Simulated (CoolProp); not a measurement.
A single-stage vapour-compression cycle with 1-butene: evaporating at 323.15 K (dew point), condensing at 374.15 K (bubble point), superheat 8 K, subcooling 8 K, compressor efficiency 0.85, no pressure losses. Each further row changes one setting.

Computed with CoolProp (reference Helmholtz-energy equation of state, Lemmon 2005). It is a short technical equation, of lower accuracy than the large ones.

| case | cooling COP | pressure ratio | discharge temperature (K) | refrigerating effect (kJ/kg) | volumetric capacity (kJ/m³) |
|---|---|---|---|---|---|
| as stated | ? | 3.06 | 381.1 | 233 | 3230 |
| evaporating temperature 328.15 K | 4.86 | ? | 381.1 | 239 | 3750 |
| condensing temperature 369.15 K | 4.86 | ? | 376.3 | 247 | 3420 |
| subcooling 13 K | 4.46 | 3.06 | 381.1 | 247 | 3420 |
| superheat 18 K | 4.31 | 3.06 | ? | ? | 3330 |
| compressor efficiency 0.75 | ? | 3.06 | ? | 233 | 3230 |

Question: Some entries are withheld; supply them.

Answer: 
- as stated, cooling COP: 4.21
- evaporating temperature 328.15 K, pressure ratio: 2.70
- condensing temperature 369.15 K, pressure ratio: 2.78
- superheat 18 K, discharge temperature (K): 390.1
- superheat 18 K, refrigerating effect (kJ/kg): 251
- compressor efficiency 0.75, cooling COP: 3.71
- compressor efficiency 0.75, discharge temperature (K): 384.2
